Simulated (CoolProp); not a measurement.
A simple Rankine cycle with R1234ze(Z): condensing at 328.15 K, boiler at 1.11 MPa, turbine inlet 379 K, turbine efficiency 0.65, pump efficiency 0.7, no recuperator. Each further row changes one setting.

The numbers come from the reference Helmholtz-energy equation of state, Akasaka 2019 in CoolProp.

```tsv
case	thermal efficiency (%)	net work (kJ/kg)	heat in (kJ/kg)	turbine exit temperature (K)	volume ratio over the turbine
as stated	5.5	12.3	223	___	2.60
turbine inlet 399 K	5.5	13.6	247	___	2.55
condensing temperature 320.15 K	6.6	___	234	347.6	3.28
boiler pressure 0.777 MPa	3.5	8.06	231	364.7	1.75
turbine efficiency 0.55	4.6	10.3	223	___	2.62
```

Problem. Some entries are withheld; supply them.

Solution. 
- as stated, turbine exit temperature (K): 353.0
- turbine inlet 399 K, turbine exit temperature (K): 374.6
- condensing temperature 320.15 K, net work (kJ/kg): 15.5
- turbine efficiency 0.55, turbine exit temperature (K): 355.0
